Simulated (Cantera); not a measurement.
Input: 1 mol Si, 1.2 mol HBr, at 5.40 mbar.

Method: chemical equilibrium by Gibbs-energy minimisation in Cantera with the NASA 1993 tables (ideal gas, pure condensed phases). Candidate condensed phases: Br₂, Si; 19 gas species. The tables' values for SiBr₃, SiBr are old estimates; treat these amounts as uncertain. Kinetics and transport are ignored.

x: gas mole fraction; n: condensed amount in mol.

```csv
T (K),x H₂,x SiBr₂,x HBr,x Br,x SiBr₄,x SiBr₃,x SiBr,n Si(s),n Si(l)
1323,0.393,0.313,0.249,0.00184,0.0274,0.0151,9.57e-6,0.587,0
1373,0.384,0.340,0.248,0.00308,0.0122,0.0117,2.35e-5,0.570,0
1423,0.381,0.354,0.245,0.00490,0.00541,0.00876,5.32e-5,0.561,0
1473,0.380,0.362,0.241,(withheld),(withheld),0.00652,0.000113,0.556,0
1523,0.381,0.365,0.236,0.0111,0.00114,0.00489,0.000226,0.553,0
1573,0.381,0.366,0.231,0.0160,0.000556,0.00370,0.000433,0.552,0
1623,0.382,0.365,0.226,0.0225,0.000280,0.00282,0.000793,0.552,0
1673,0.381,0.362,0.221,(withheld),(withheld),0.00218,0.00140,0.554,0
1723,0.378,0.353,0.221,0.0429,8.14e-5,0.00172,0.00228,0,0.561
```

Task: Fill in the missing entries.

Result: 
- 1673, x Br: 0.0309
- 1673, x SiBr₄: 0.000145
- 1473, x Br: 0.00749
- 1473, x SiBr₄: 0.00244
